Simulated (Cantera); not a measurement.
Cantera run, input and output.

```python
import numpy as np
import cantera as ct

gas = ct.Solution("gri30.yaml")
gas.TPX = 575, 29000, {'CH4': 1, 'O2': 1.43, 'N2': 6.57}
flame = ct.FreeFlame(gas, width=0.095)
flame.set_refine_criteria(ratio=3, slope=0.08, curve=0.16)
flame.transport_model = "mixture-averaged"
flame.solve(loglevel=0, auto=True)
z, T = flame.grid, flame.T
thick = (T[-1] - T[0]) / np.gradient(T, z).max()
show = ['CH4', 'O2', 'C2H4', 'NO', 'CH2O', 'H2O2']
print(f"laminar burning velocity  {flame.velocity[0] * 100:.3f} cm/s")
print(f"burnt temperature         {T[-1]:.1f} K")
print(f"thermal thickness         {thick * 1e3:.4f} mm")
print(f"grid points               {len(z)}")
z0 = z[flame.heat_release_rate.argmax()]
print(f"{'z/mm':>9s}{'T/K':>9s}{'u/(m/s)':>9s}" + "".join(f"{s:>11s}" for s in show))
rows = []
for k in (-3, -2, -1.5, -1, -0.5, -0.25, 0, 0.25, 0.5, 1, 2, 4, 8):
    zz = z0 + k * thick
    rows.append([k * thick, np.interp(zz, z, T), np.interp(zz, z, flame.velocity),
                 *(np.interp(zz, z, flame.X[gas.species_index(s)]) for s in show)])
    print(f"{rows[-1][0] * 1e3:9.3f}{rows[-1][1]:9.1f}{rows[-1][2]:9.3f}" + "".join(f"{x:11.3e}" for x in rows[-1][3:]))
```

It prints:

```
laminar burning velocity  65.560 cm/s
burnt temperature         1991.0 K
thermal thickness         1.7079 mm
grid points               140
     z/mm      T/K  u/(m/s)        CH4         O2       C2H4         NO       CH2O       H2O2
   -5.124    575.4    0.658  1.107e-01  1.584e-01  7.328e-08  9.628e-10  1.520e-07  7.170e-09
   -3.416    580.3    0.667  1.097e-01  1.573e-01  1.688e-06  1.566e-08  3.370e-06  1.110e-07
   -2.562    599.0    0.693  1.075e-01  1.552e-01  1.120e-05  8.442e-08  2.081e-05  5.129e-07
   -1.708    700.3    0.820  9.891e-02  1.469e-01  1.026e-04  6.435e-07  1.508e-04  2.054e-06
   -0.854   1100.0    1.315  6.621e-02  1.103e-01  7.785e-04  4.111e-06  6.960e-04  4.389e-06
   -0.427   1440.9    1.745  3.616e-02  7.211e-02  1.415e-03  8.361e-06  8.460e-04  2.670e-06
    0.000   1741.3    2.131  1.033e-02  3.225e-02  8.972e-04  1.556e-05  4.488e-04  6.323e-07
    0.427   1885.5    2.313  1.497e-03  1.025e-02  1.227e-04  2.679e-05  1.210e-04  1.049e-07
    0.854   1927.2    2.361  1.754e-04  2.946e-03  5.860e-06  3.899e-05  2.146e-05  2.374e-08
    1.708   1943.2    2.375  3.910e-06  4.417e-04  9.465e-09  5.574e-05  7.287e-07  1.367e-08
    3.416   1950.9    2.380  2.829e-08  2.129e-04  4.917e-11  7.005e-05  7.532e-09  1.145e-08
    6.832   1959.6    2.389  1.336e-10  1.630e-04  2.307e-13  7.754e-05  3.833e-10  9.324e-09
   13.664   1971.2    2.402  1.999e-13  1.074e-04  2.290e-16  7.995e-05  3.647e-10  6.670e-09
```

Model: GRI-Mech 3.0 (53 species, 325 reactions), integrated in Cantera. Burning velocities carry a grid error of a few per cent, more on coarse grids.
